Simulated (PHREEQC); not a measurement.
Predominance of As at 40 °C: total As 6e-06 mol/kgw, C(4) 0.00058, in an inert sodium salt; pH is set by adding NaOH or an inert acid, and the ionic strength runs from 0.0028 to 0.45 mol/kgw over the map. No CO2 enters from the air. The second axis is pe, inside the stability field of water, with full redox equilibrium; C(-4) is shut off. Only these solids could form: Arsenolite, As_native.  Each point names the form that holds most of the As.

Computed with PHREEQC (ion-association model, wateq4f.dat).

Question: Which form predominates at each of these points? (1) pH 10, pe 7 (Eh 0.43 V); (2) pH 10, pe -1 (Eh -0.06 V); (3) pH 13, pe 3 (Eh 0.19 V); (4) pH 1, pe 15 (Eh 0.93 V); (5) pH 3, pe 2 (Eh 0.12 V); (6) pH 1, pe 0 (Eh 0.00 V); (7) pH 13, pe -2 (Eh -0.12 V).

Answer: (1) HAsO4-2; (2) HAsO4-2; (3) AsO4-3; (4) H3AsO4 (aq); (5) H3AsO3 (aq); (6) As_native (solid); (7) AsO4-3.

Phases and species missing from the database can't appear, and slow reactions may keep a real system off this map. Constants without temperature data keep their 25 °C values here.
